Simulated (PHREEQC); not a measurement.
PHREEQC input (ion-association model, wateq4f.dat):

```
SOLUTION_SPECIES
  PO4-3 + 3H+ = H3PO4  # constants of phreeqc.dat
    -log_k 21.721
    -delta_h -10.1 kJ
SOLUTION 1
  temp 25
  units mol/kgw
  pH 7 charge
  P 0.0018
  K 0.0018
  Cl 0.00043
END
```

Output (species under 1e-10 mol/kgw left out):

```
Initial solution 1.

-----------------------------Solution composition------------------------------

	Elements           Molality       Moles

	Cl                4.300e-04   4.300e-04
	K                 1.800e-03   1.800e-03
	P                 1.800e-03   1.800e-03

----------------------------Description of solution----------------------------

                                       pH  =   3.477      Charge balance
                                       pe  =   4.000
                        Activity of water  =   1.000
                 Ionic strength (mol/kgw)  =   2.150e-03
                       Mass of water (kg)  =   1.000e+00
                 Total alkalinity (eq/kg)  =  -4.300e-04
                       Temperature (°C)  =  25.00
                  Electrical balance (eq)  =   1.020e-11
 Percent error, 100*(Cat-|An|)/(Cat+|An|)  =   0.00
                               Iterations  =   9
                                  Total H  = 1.110165e+02
                                  Total O  = 5.551342e+01

----------------------------Distribution of species----------------------------

                                               Log       Log       Log    mole V
   Species          Molality    Activity  Molality  Activity     Gamma  cm³/mol

   H+              3.501e-04   3.337e-04    -3.456    -3.477    -0.021      0.00
   H2O             5.551e+01   9.999e-01     1.744    -0.000     0.000     18.07
Cl            4.300e-04
   Cl-             4.300e-04   4.084e-04    -3.367    -3.389    -0.022     (0)
K             1.800e-03
   K+              1.800e-03   1.709e-03    -2.745    -2.767    -0.022     (0)
   KHPO4-          1.066e-09   1.014e-09    -8.972    -8.994    -0.022     (0)
P             1.800e-03
   H2PO4-          1.719e-03   1.635e-03    -2.765    -2.786    -0.022     (0)
   H3PO4           8.029e-05   8.033e-05    -4.095    -4.095     0.000     (0)
   HPO4-2          3.724e-07   3.042e-07    -6.429    -6.517    -0.088     (0)
   KHPO4-          1.066e-09   1.014e-09    -8.972    -8.994    -0.022     (0)

------------------------------Saturation indices-------------------------------

  Phase               SI** log IAP   log K(298 K,   1 atm)

  H2(g)           -14.95    -18.10   -3.15  H2
  H2O(g)           -1.51     -0.00    1.51  H2O
  O2(g)           -53.28    -56.17   -2.89  O2

**For a gas, SI = log10(fugacity). Fugacity = pressure * phi / 1 atm.
  For ideal gases, phi = 1.
```

No solid was allowed to form. Complexes and solids missing from the database can't appear. H3PO4, which wateq4f.dat lacks, is added to it with the constant of phreeqc.dat. Rows of some solids may be left out of the saturation table. The pe isn't typed and stays at its default of 4, so the indices of metals, sulfur and redox gases mean little.
